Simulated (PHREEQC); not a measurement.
Predominance of Al at 40 °C: total Al 0.0001 mol/kgw, in an inert sodium salt; pH is set by adding NaOH or an inert acid, and the ionic strength runs from 0.10 to 0.98 mol/kgw over the map. No CO2 enters from the air. The second axis is log10 of total S(6) in mol/kgw; Al is present as Al, under 0.21 atm of O2. Only these solids could form: Gibbsite, Basaluminite.  Each point names the form that holds most of the Al.

The numbers come from PHREEQC with the ion-association model, wateq4f.dat.

```
log total S(6) | pH from 4 to 13 in steps of 0.56
  -0.9 | d d a a a a a a a a b b b b b b b
 -1.32 | d a a a a a a a a a b b b b b b b
 -1.73 | d a a a a a a a a a b b b b b b b
 -2.15 | d a a a a a a a a a b b b b b b b
 -2.57 | c a a a a a a a a a b b b b b b b
 -2.98 | c a a a a a a a a a b b b b b b b
  -3.4 | c a a a a a a a a a b b b b b b b
 -3.82 | c a a a a a a a a a b b b b b b b
 -4.23 | c a a a a a a a a a b b b b b b b
 -4.65 | c a a a a a a a a a b b b b b b b
 -5.07 | c a a a a a a a a a b b b b b b b
 -5.48 | c a a a a a a a a a b b b b b b b
  -5.9 | c a a a a a a a a a b b b b b b b
```

Key: a = Gibbsite (solid), b = Al(OH)4-, c = Al+3, d = AlSO4+.

Phases and species missing from the database can't appear, and slow reactions may keep a real system off this map. At this temperature some constants are extrapolated from 25 °C, and those without enthalpy data are left unchanged.
